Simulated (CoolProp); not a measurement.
The fluid at 367.58 K and 0.0106 MPa is compressed adiabatically to 0.0318 MPa with isentropic efficiency 0.6. The same conditions are run with several fluids, on thermodynamics alone (safety and materials aside).

Computed with CoolProp (reference Helmholtz-energy equation of state of each fluid (ethylbenzene: Zhou 2012; cyclopentane: Gedanitz 2015; sulfur dioxide: Gao 2016; R1123: Akasaka 2020)).

```csv
fluid,work (kJ/kg),final temperature (K),final density (kg/m³)
ethylbenzene,53.7,403.0,1.02
cyclopentane,82.9,417.9,0.645
sulfur dioxide,97.2,507.1,0.484
R1123,72.2,439.8,0.714
```
